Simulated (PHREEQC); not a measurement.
2.6 g of hydrous ferric oxide (600 m²/g; 0.2 weak and 0.005 strong sites per Fe, Dzombak-Morel constants, diffuse double layer) in 1 kg of water with 0.001 mol/kgw of an inert sodium salt and 0.46 mmol/kgw CuCl2, at 25 °C; the pH is set by adding NaOH or the inert anion's acid. O2 is buffered at 0.21 atm. No CO2 enters from the air. Nothing may precipitate in this run.

Equilibrium calculation in PHREEQC: ion-association model, wateq4f.dat.

```
pH   Cu sorbed (%)  surface charge σ (C/m²)  surface potential ψ (mV)
---  -------------  -----------------------  ------------------------
3              0.4                    0.301                       216
3.5            3.0                    0.234                       210
4             14.9                    0.167                       198
4.5           40.5                    0.111                       184
5             75.1                    0.069                       169
5.5           95.0                    0.043                       149
6             99.3                    0.027                       125
6.5           99.9                    0.017                        99
7            100.0                    0.010                        72
7.5          100.0                    0.005                        44
8            100.0                    0.002                        15
8.5          100.0                   -0.001                       -13
9            100.0                   -0.005                       -42
```

The database's constant for dissolved Cu(OH)2 is higher than later reviews accept. The oxide is taken as insoluble; below pH 4 it would dissolve.
